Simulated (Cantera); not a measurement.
Standard-state values (1 bar) from the NASA 1993 polynomials, evaluated with Cantera. Values are per mole of reaction as written; species without (g) are pure solids or liquids, kept so even where they would boil at 1 bar. TiC: taken at fixed stoichiometry.

Question: Between 300 and 1373 K, where is each reaction favourable under standard conditions?
- 2 TiC + H₂(g) = 2 Ti + C₂H₂(g)

Answer: 
- 2 TiC + H₂(g) = 2 Ti + C₂H₂(g): ΔG° is 571 kJ at 300 K and 487 kJ at 1373 K; it stays positive (K < 1). ΔH° is 600 kJ and ΔS° 82 J/K at 1373 K.
